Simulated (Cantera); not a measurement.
A closed system holds: 1 mol SiC, 0.019 mol N₂O, a varied amount of N₂, at 3.20 mbar.

Cantera equilibrium calculation (NASA polynomials, part measured and part estimated; ideal gas, pure solids and liquids). Candidate condensed phases: C, Si, SiC, SiO₂, Si₂N₂O, Si₃N₄; 34 gas species. Mutual solubility and eutectic melting of coexisting phases are not modelled. Equilibrium is a limit: real reactors are often held back by kinetics, nucleation or transport.

Q: What condenses at these points (T in °C, n(N₂) in mol): (1002, 60); (1052, 140); (1052, 98); (1052, 41); (877, 150); (1077, 140); (1052, 120); (1077, 170)?

A: 
| T (°C) | n(N₂) in mol | condensed phases | Si condensed (%) |
|---|---|---|---|
| 1002 | 60 | C + Si₂N₂O + Si₃N₄ | 100.0 |
| 1052 | 140 | SiC + Si₂N₂O + Si₃N₄ | 100.0 |
| 1052 | 98 | SiC + Si₂N₂O | 100.0 |
| 1052 | 41 | C + SiC + Si₂N₂O | 100.0 |
| 877 | 150 | C + Si₂N₂O + Si₃N₄ | 100.0 |
| 1077 | 140 | SiC + Si₂N₂O + Si₃N₄ | 100.0 |
| 1052 | 120 | SiC + Si₂N₂O | 100.0 |
| 1077 | 170 | SiC + Si₃N₄ | 100.0 |
